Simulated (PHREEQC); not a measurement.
PHREEQC input (ion-association model, phreeqc.dat):

```
SOLUTION 1
  temp 25
  units mol/kgw
  pH 7 charge
  F 0.9739
  N(-3) 0.012
  Si 0.16
  Cl 0.0012
END
```

Output:

```
Initial solution 1.

-----------------------------Solution composition------------------------------

	Elements           Molality       Moles

	Cl                1.200e-03   1.200e-03
	F                 9.739e-01   9.739e-01
	N(-3)             1.200e-02   1.200e-02
	Si                1.600e-01   1.600e-01

----------------------------Description of solution----------------------------

                                       pH  =   0.627      Charge balance
                                       pe  =   4.000
    Specific Conductance (µS/cm,  25°C)  = 77801
                        Density (g/cm³)  =   1.01285
                               Volume (L)  =   1.01062
                        Activity of water  =   0.992
                 Ionic strength (mol/kgw)  =   4.802e-01
                       Mass of water (kg)  =   1.000e+00
                 Total alkalinity (eq/kg)  =  -9.631e-01
                       Temperature (°C)  =  25.00
                  Electrical balance (eq)  =  -1.778e-13
 Percent error, 100*(Cat-|An|)/(Cat+|An|)  =  -0.00
                               Iterations  =  10
                                  Total H  = 1.113866e+02
                                  Total O  = 5.550773e+01

----------------------------Distribution of species----------------------------

                                               Log       Log       Log    mole V
   Species          Molality    Activity  Molality  Activity     Gamma  cm³/mol

   H+              3.085e-01   2.362e-01    -0.511    -0.627    -0.116      0.00
   OH-             6.682e-14   4.248e-14   -13.175   -13.372    -0.197     -2.96
   H2O             5.551e+01   9.915e-01     1.744    -0.004     0.000     18.07
Cl            1.200e-03
   Cl-             1.200e-03   7.831e-04    -2.921    -3.106    -0.185     18.68
F             9.739e-01
   SiF6-2          1.596e-01   3.483e-02    -0.797    -1.458    -0.661     45.07
   HF              1.608e-02   1.795e-02    -1.794    -1.746     0.048     12.50
   F-              7.971e-05   5.068e-05    -4.098    -4.295    -0.197     -0.69
   HF2-            4.767e-06   3.491e-06    -5.322    -5.457    -0.135     22.69
H(0)          7.075e-13
   H2              3.538e-13   3.951e-13   -12.451   -12.403     0.048     28.61
N(-3)         1.200e-02
   NH4+            1.200e-02   7.144e-03    -1.921    -2.146    -0.225     18.38
   NH3             1.543e-11   1.723e-11   -10.812   -10.764     0.048     24.42
O(0)          0.000e+00
   O2              0.000e+00   0.000e+00   -67.629   -67.581     0.048     30.40
Si            1.600e-01
   SiF6-2          1.596e-01   3.483e-02    -0.797    -1.458    -0.661     45.07
   H4SiO4          3.775e-04   4.216e-04    -3.423    -3.375     0.048     52.08
   H3SiO4-         4.029e-13   2.631e-13   -12.395   -12.580    -0.185     28.60
   H2SiO4-2        3.263e-25   7.576e-26   -24.486   -25.121    -0.634     (0)

------------------------------Saturation indices-------------------------------

  Phase               SI** log IAP   log K(298 K,   1 atm)

  Chalcedony        0.18     -3.37   -3.55  SiO2
  H2(g)            -9.30    -12.40   -3.10  H2
  H2O(g)           -1.51     -0.00    1.50  H2O
  NH3(g)          -12.56    -10.76    1.80  NH3
  O2(g)           -64.69    -67.58   -2.89  O2
  Quartz            0.61     -3.37   -3.98  SiO2
  SiO2(a)          -0.66     -3.37   -2.71  SiO2

**For a gas, SI = log10(fugacity). Fugacity = pressure * phi / 1 atm.
  For ideal gases, phi = 1.
```

Precipitation was switched off in this run. Saturation is exceeded, for instance for Quartz (slow to form), Chalcedony (slow to form); the values hold only as long as no solid forms. SiF6-2 is the database's only silicon fluoride. Rows of some solids may be left out of the saturation table. The pe isn't typed and stays at its default of 4, so the indices of metals, sulfur and redox gases mean little. The printed conductance leaves out ions that have no diffusion coefficient in the database.
